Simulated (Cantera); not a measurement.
Cantera run:

```python
import numpy as np
import cantera as ct

gas_names = """
    TiO O2 O3
""".split()
cond_names = """
    Ti4O7(s) Ti4O7(L) Ti(a) Ti(b) Ti(L)
""".split()


# ... load() reads the species with a 1 bar reference pressure and builds the phases ...
species = {s.name: s for s in load("nasa_gas.yaml", gas_names) + load("nasa_condensed.yaml", cond_names)}
# Each term lists the table entries of one substance; the one whose range holds T is used.
reactions = {
    '8 TiO(g) + 3 O2(g) = 2 Ti4O7':
        [(-8, ['TiO']), (-3, ['O2']), (2, ['Ti4O7(s)', 'Ti4O7(L)'])],
    '3 TiO(g) = O3(g) + 3 Ti':
        [(-3, ['TiO']), (1, ['O3']), (3, ['Ti(a)', 'Ti(b)', 'Ti(L)'])],
}


def pick(names, T):
    return next(species[n] for n in names if species[n].thermo.min_temp <= T <= species[n].thermo.max_temp)


results = []
for label, terms in reactions.items():
    print(label)
    print("     T/K   dH/kJ  dS/(J/K)   dG/kJ   log10 K")
    for T in [300, 1800, 1900, 2000, 2100, 2200, 2300]:
        used = [(nu, pick(names, T)) for nu, names in terms]
        dH = sum(nu * s.thermo.h(T) for nu, s in used) / 1e6
        dS = sum(nu * s.thermo.s(T) for nu, s in used) / 1e3
        dG = dH - T * dS / 1e3
        logK = -dG * 1e6 / (ct.gas_constant * T * np.log(10))
        results.append((label, T, dH, dS, dG, logK, [s.name for _, s in used]))
        print(f"{T:8g} {dH:8.1f} {dS:8.1f} {dG:8.1f} {logK:8.2f}")
```

Output:

```
8 TiO(g) + 3 O2(g) = 2 Ti4O7
     T/K   dH/kJ  dS/(J/K)   dG/kJ   log10 K
     300  -7244.2  -2085.2  -6618.6  1152.38
    1800  -6980.0  -1799.1  -3741.6   108.58
    1900  -6959.1  -1787.8  -3562.3    97.93
    2000  -6481.0  -1542.6  -3395.7    88.69
    2100  -6449.8  -1527.4  -3242.2    80.64
    2200  -6418.7  -1512.9  -3090.2    73.37
    2300  -6387.8  -1499.2  -2939.6    66.76
3 TiO(g) = O3(g) + 3 Ti
     T/K   dH/kJ  dS/(J/K)   dG/kJ   log10 K
     300    -21.3   -369.1     89.4   -15.56
    1800     46.0   -301.2    588.1   -17.07
    1900     52.5   -297.6    618.0   -16.99
    2000    104.6   -270.9    646.3   -16.88
    2100    114.0   -266.3    673.2   -16.74
    2200    123.6   -261.8    699.6   -16.61
    2300    133.4   -257.5    725.6   -16.48
```

Source: NASA polynomial tables (part measured, part estimated), evaluated in Cantera. Condensed species are held in their standard states even where they would react or evaporate.
